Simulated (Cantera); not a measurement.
Cantera with NASA thermochemical tables; ideal gases at 1 bar, condensed phases pure. Values are per mole of reaction as written; species without (g) are pure solids or liquids, kept so even where they would boil at 1 bar.

3 OH(g) + 2 CrN = 2 N(g) + Cr₂O₃ + 3 H(g)

```tsv
T (K)	ΔH° (kJ)	ΔS° (J/K)	ΔG° (kJ)	log10 K
400	___	___	___	___
425	___	___	___	___
450	585.6	118.0	532.5	-61.81
475	586.4	119.7	529.6	-58.23
500	587.2	121.3	526.5	-55.01
525	588.0	123.0	523.5	-52.08
550	588.9	124.5	520.4	-49.42
575	589.7	126.0	517.3	-46.99
```

Problem. Fill in the missing entries.

Solution. 
- 400, ΔH° (kJ): 584.0
- 400, ΔS° (J/K): 114.2
- 400, ΔG° (kJ): 538.3
- 400, log10 K: -70.30
- 425, ΔH° (kJ): 584.8
- 425, ΔS° (J/K): 116.1
- 425, ΔG° (kJ): 535.5
- 425, log10 K: -65.81
